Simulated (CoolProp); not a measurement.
Vapour-liquid equilibrium of R125 (1) + CF3OCH3 (HFE-143m) (2) at 17.65 °C; x and y are mole fractions of (1).

Model: multi-fluid Helmholtz-energy mixture model, Lemmon 2005 and Akasaka 2012; pair parameters Bell 2016, in CoolProp.

**Question.** Give the bubble pressure and the first vapour's composition at x = 0.2, 0.65, 0.8. Is there an azeotrope?

**Answer.** x = 0.2: 0.5772 MPa, y = 0.339; x = 0.65: 0.8743 MPa, y = 0.792; x = 0.8: 0.9810 MPa, y = 0.890. No azeotrope shows between x = 0.05 and 0.95.

The pair parameters rest on a limited set of measurements; away from them the model extrapolates.
